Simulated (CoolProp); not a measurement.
CF3OCH3 (HFE-143m) along the isotherm 146.85 °C: density (kg/m³) from the reference equation and from simpler models built on Tc = 104.8 °C, pc = 36.45 bar, ω = 0.289; each cubic takes its own stable root.

Computed with CoolProp (reference Helmholtz-energy equation of state, Akasaka 2012).

```tsv
p (bar)	phase	reference
7.2	gas	21.74
14.4	gas	46.10
21.6	gas	73.86
28.8	gas	106.2
36	gas	144.9
43.2	supercritical	192.9
50.4	supercritical	254.5
57.6	supercritical	332.4
64.8	supercritical	419.1
72	supercritical	497.3
```

### Question
How far does each simpler model (van der Waals, Redlich-Kwong) lie from the reference over these 10 states: mean and median of the absolute difference, and the worst?

### Answer
- van der Waals: mean 3.8 %, median 1.3 %, worst -10.7 % at 146.85 °C and 72 bar
- Redlich-Kwong: mean 1.4 %, median 0.6 %, worst -7.1 % at 146.85 °C and 72 bar
